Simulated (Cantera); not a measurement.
Input (Python, Cantera) and output of one run.

```python
import numpy as np
import cantera as ct

gas_names = """
    C CH CH2 CH3 CH2OH CH3O CH4 CH3OH CN CO CO2 COOH C2 C2H CHCO,ketyl C2H2,acetylene C2H2,vinylidene
    CH2CO,ketene C2H3,vinyl CH3CN CH3CO,acetyl C2H4 C2H4O,ethylen CH3CHO,ethanal CH3COOH (HCOOH)2 C2H5
    C2H6 CH3OCH3 C2H5OH CCN CNC C2N2 C2O C3 C3H3,propargyl C3H4,allene C3H4,propyne C3H4,cyclo-
    C3H5,allyl C3H6,propylene C3H6,cyclo- C3H6O C3H7,n-propyl C3H7,i-propyl C3H8 C3H8O,1propanol
    C3H8O,2propanol C3O2 C4 C4H2 C4H4,1,3-cyclo- C4H6,butadiene C4H6,2-butyne C4H6,cyclo- C4H8,1-butene
    C4H8,cis2-buten C4H8,tr2-butene C4H8,isobutene C4H8,cyclo- (CH3COOH)2 C4H9,n-butyl C4H9,i-butyl
    C4H9,s-butyl C4H9,t-butyl C4H10,isobutane C4H10,n-butane C4N2 C5 C5H6,1,3cyclo- C5H8,cyclo-
    C5H10,1-pentene C5H10,cyclo- C5H11,pentyl C5H11,t-pentyl C5H12,n-pentane C5H12,i-pentane
    CH3C(CH3)2CH3 C6H2 C6H5,phenyl C6H5O,phenoxy C6H6 C6H5OH,phenol C6H10,cyclo- C6H12,1-hexene
    C6H12,cyclo- C6H13,n-hexyl C7H7,benzyl C7H8 C7H8O,cresol C7H14,1-heptene C7H15,n-heptyl
    C7H16,n-heptane C8H8,styrene C8H10,ethylbenz C8H16,1-octene C8H17,n-octyl C8H18,isooctane
    C8H18,n-octane C9H19,n-nonyl C10H8,naphthale C10H21,n-decyl C12H9,o-bipheny C12H10,bipheny H HCN HCO
    HCCN HNC HNCO HNO HNO2 HNO3 HO2 H2 HCHO,formaldehy HCOOH H2O H2O2 N NCO NH NH2 NH3 NH2OH NO NO2 NO3
    N2 N2H2 N2H4 N2O O OH O2 O3 Ti TiO TiO2
""".split()
cond_names = """
    C(gr) C6H6(L) C7H8(L) C8H18(L),n-octa H2O(s) H2O(L) Ti(a) Ti(b) Ti(L) TiC(s) TiC(L) TiN(s) TiN(L)
    TiO(a) TiO(b) TiO(L) TiO2(ru) TiO2(L) Ti2O3(a) Ti2O3(b) Ti2O3(L) Ti3O5(a) Ti3O5(b) Ti3O5(L) Ti4O7(s)
    Ti4O7(L)
""".split()


def load(file, names, dense=False):
    # The tables refer to 1 bar. Condensed volumes are neglected.
    table = {s.name: s for s in ct.Species.list_from_file(file)}
    out = []
    for n in names:
        d = dict(table[n].input_data)
        d["thermo"] = dict(d["thermo"], **{"reference-pressure": 1e5})
        if dense:
            d["equation-of-state"] = {"model": "constant-volume", "density": "1e6 g/cm^3"}
        out.append(ct.Species.from_dict(d))
    return out


gas = ct.Solution(thermo="ideal-gas", species=load("nasa_gas.yaml", gas_names))
cond = {s.name: ct.Solution(thermo="fixed-stoichiometry", species=[s], name=s.name)
        for s in load("nasa_condensed.yaml", cond_names, dense=True)}
atoms = {
    'Ti(OiPr)4': {'Ti': 1, 'C': 12, 'H': 28, 'O': 4},
    'NH3': {'N': 1, 'H': 3},
    'N2': {'N': 2},
}
top_T = {'C(gr)': 4500}  # K; cautious upper limits of use, not melting points


def equilibrate(T, P, feed):
    n = {}
    for name, mol in feed.items():
        for a, k in atoms[name].items():
            n[a] = n.get(a, 0.0) + k * mol
    gas.TPX = T, P, n
    mass = sum(n.values()) * gas.mean_molecular_weight
    gas.equilibrate("TP")
    valid = [c for c in cond.values() if c.min_temp <= T <= top_T.get(c.name, c.max_temp)]
    mix = ct.Mixture([(gas, mass / gas.mean_molecular_weight)] + [(c, 0.0) for c in valid])
    mix.T, mix.P = T, P
    mix.equilibrate("TP", solver="vcs", rtol=1e-11, max_steps=5000)
    return mix


results = []
feed = {'Ti(OiPr)4': 1, 'NH3': 0.12, 'N2': 11}  # mol
T = 1723.15  # K
for P in [10, 28, 77, 220, 600, 1700, 4600, 13000, 36000, 100000]:
    mix = equilibrate(T, P, feed)
    results.append((T, P, feed, dict(zip(mix.species_names, mix.species_moles))))

top = {s: max(r[3][s] / sum(r[3][g] for g in gas_names) for r in results) for s in gas_names}
cols = sorted((s for s in top if top[s] > 1e-05), key=lambda s: -top[s])[:8]
seen = [c for c in cond_names if any(r[3].get(c, 0) > 1e-12 for r in results)]
print("log10 of partial pressures in bar; condensed amounts in mol")
print(f"{'P/Pa':>10s}" + "".join(f"{s[:9]:>10s}" for s in cols + seen))
for T, P, feed, n in results:
    ng = sum(n[g] for g in gas_names)
    print(f"{P:10.4g}" + "".join(f"{np.log10(max(n[s] / ng * P / 1e5, 1e-99)):10.3f}" for s in cols)
          + "".join(f"{n.get(c, 0):10.4g}" for c in seen))
```

It prints:

```
log10 of partial pressures in bar; condensed amounts in mol
      P/Pa        H2        N2        CO         H       HCN       CH4       HNC C2H2,acet     C(gr)    TiC(s)    TiN(s)
        10    -4.324    -4.426    -4.867    -5.900    -6.757   -11.645    -8.256    -8.366     6.944         1         0
        28    -3.873    -3.978    -4.418    -5.675    -6.307   -10.744    -7.806    -7.916     6.944         1         0
        77    -3.432    -3.538    -3.978    -5.454    -5.867    -9.861    -7.366    -7.474     6.944         1         0
       220    -2.975    -3.081    -3.522    -5.226    -5.410    -8.947    -6.909    -7.017     6.944         1         0
       600    -2.538    -2.645    -3.086    -5.008    -4.974    -8.074    -6.473    -6.581     6.944         1         0
      1700    -2.085    -2.193    -2.634    -4.781    -4.521    -7.168    -6.020    -6.128     6.944         1         0
      4600    -1.653    -1.761    -2.201    -4.565    -4.089    -6.303    -5.588    -5.696     6.944         1         0
   1.3e+04    -1.201    -1.309    -1.750    -4.339    -3.637    -5.401    -5.136    -5.244     6.943         1         0
   3.6e+04    -0.759    -0.867    -1.308    -4.118    -3.195    -4.516    -4.694    -4.802     6.942         1         0
     1e+05    -0.308    -0.436    -0.856    -3.893    -2.754    -3.614    -4.253    -4.351     7.939         0         1
```

Equilibrium computed with Cantera from the NASA thermochemical tables; the gas is ideal and each condensed phase is pure. The feed counts by its element totals alone. TiN, TiC: taken at fixed stoichiometry. Condensed phases not in the tables: solid solutions among these carbides, nitrides and lower oxides.
